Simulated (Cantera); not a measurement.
Input: 1 mol SiH4, a varied amount of CO2, held at 10.0 mbar.

These are equilibrium values from Cantera (NASA tables, ideal gas, pure condensed phases), not measurements of a reactor. Candidate condensed phases: C, C6H6, C7H8, C8H18, H2O, Si, SiC, SiO2; 123 gas species. Mutual solubility and eutectic melting of coexisting phases are not modelled. The tables hold silica as quartz up to 1696 K and as liquid above; real silica turns to tridymite and cristobalite and melts near 1996 K. Kinetics and transport are ignored.

Stable condensed phases, one row left out:

```
T in K \ n(CO2) in mol
         0.14 0.19 0.27 0.37  0.5 0.69 0.94
   1773     A    A    A    A    B    B    B
   1698     A    A    A    B    B    B    B
   1623     A    A    A    B    C    C    C
   1548     A    D    D    D    C    C    C
   1398     D    D    D    D    C    C    C
   1323     D    D    D    D    C    E    E
   1248     D    D    D    D    C    E    E
   1173     D    D    D    D    C    E    E
   1098     D    D    D    D    C    E    E
```

A: Si + SiC; B: SiC; C: SiC + SiO2; D: Si + SiC + SiO2; E: C + SiC + SiO2.

Problem. Give the row for 1473 K.

Solution. 0.14: Si + SiC + SiO2; 0.19: Si + SiC + SiO2; 0.27: Si + SiC + SiO2; 0.37: Si + SiC + SiO2; 0.5: SiC + SiO2; 0.69: SiC + SiO2; 0.94: SiC + SiO2.
